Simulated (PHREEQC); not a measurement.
Part of a PHREEQC output (ion-association model, wateq4f.dat) (species under 1e-09 mol/kgw left out):

```
Initial solution 1.

-----------------------------Solution composition------------------------------

	Elements           Molality       Moles

	As(5)             4.400e-05   4.400e-05
	F                 1.910e-02   1.910e-02
	N(-3)             6.000e-03   6.000e-03
	S(6)              8.200e-05   8.200e-05
	Si                3.000e-03   3.000e-03

----------------------------Description of solution----------------------------

                                       pH  =   3.049      Charge balance
                                       pe  =   4.000
                        Activity of water  =   1.000
                 Ionic strength (mol/kgw)  =   9.739e-03
                       Mass of water (kg)  =   1.000e+00
                 Total alkalinity (eq/kg)  =  -1.331e-02
                       Temperature (°C)  =  20.00
                  Electrical balance (eq)  =  -1.566e-13
 Percent error, 100*(Cat-|An|)/(Cat+|An|)  =  -0.00
                               Iterations  =  13
                                  Total H  = 1.110403e+02
                                  Total O  = 5.550795e+01

----------------------------Distribution of species----------------------------

                                               Log       Log       Log    mole V
   Species          Molality    Activity  Molality  Activity     Gamma  cm³/mol

   H+              9.767e-04   8.935e-04    -3.010    -3.049    -0.039      0.00
   H2O             5.551e+01   9.998e-01     1.744    -0.000     0.000     18.05
As(5)         4.400e-05
   H2AsO4-         3.815e-05   3.448e-05    -4.418    -4.462    -0.044     (0)
   H3AsO4          5.842e-06   5.855e-06    -5.233    -5.232     0.001     (0)
   HAsO4-2         3.915e-09   2.611e-09    -8.407    -8.583    -0.176     (0)
F             1.910e-02
   SiF6-2          2.693e-03   1.813e-03    -2.570    -2.742    -0.172     (0)
   HF              1.529e-03   1.532e-03    -2.816    -2.815     0.001     (0)
   F-              1.386e-03   1.250e-03    -2.858    -2.903    -0.045     (0)
   HF2-            7.814e-06   7.047e-06    -5.107    -5.152    -0.045     (0)
   H2F2            7.295e-06   7.311e-06    -5.137    -5.136     0.001     (0)
N(-3)         6.000e-03
   NH4+            5.996e-03   5.419e-03    -2.222    -2.266    -0.044     (0)
   NH4SO4-         3.830e-06   3.469e-06    -5.417    -5.460    -0.043     (0)
   NH3             2.413e-09   2.413e-09    -8.617    -8.617     0.000     (0)
S(6)          8.200e-05
   SO4-2           7.388e-05   4.969e-05    -4.131    -4.304    -0.172     (0)
   HSO4-           4.289e-06   3.879e-06    -5.368    -5.411    -0.044     (0)
   NH4SO4-         3.830e-06   3.469e-06    -5.417    -5.460    -0.043     (0)
Si            3.000e-03
   SiF6-2          2.693e-03   1.813e-03    -2.570    -2.742    -0.172     (0)
   H4SiO4          3.075e-04   3.082e-04    -3.512    -3.511     0.001     (0)

------------------------------Saturation indices-------------------------------

  Phase               SI** log IAP   log K(293 K,   1 atm)

  As2O5(cr)       -18.79    -10.46    8.32  As2O5
  Chalcedony        0.10     -3.51   -3.61  SiO2
  Cristobalite      0.14     -3.51   -3.66  SiO2
  H2(g)           -14.10    -17.23   -3.13  H2
  H2O(g)           -1.64     -0.00    1.64  H2O
  NH3(g)          -10.49     -8.62    1.87  NH3
  O2(g)           -56.72    -59.57   -2.85  O2
  Quartz            0.54     -3.51   -4.06  SiO2
  Silicagel        -0.44     -3.51   -3.07  SiO2
  SiO2(a)          -0.76     -3.51   -2.75  SiO2

**For a gas, SI = log10(fugacity). Fugacity = pressure * phi / 1 atm.
  For ideal gases, phi = 1.
```

**Question.** What share of the Si does its main species hold, and what mean charge does dissolved Si carry?

**Answer.** SiF6-2 holds 90 % of the Si; over all its species the charge per Si is -1.80.

Precipitation was switched off in this run. The solution is supersaturated, for example in Quartz (slow to form), Chalcedony (slow to form), so a real one may precipitate; this is no full list. SiF6-2 is the database's only silicon fluoride. Rows of some solids may be left out of the saturation table. The pe isn't typed and stays at its default of 4, so the indices of metals, sulfur and redox gases mean little.
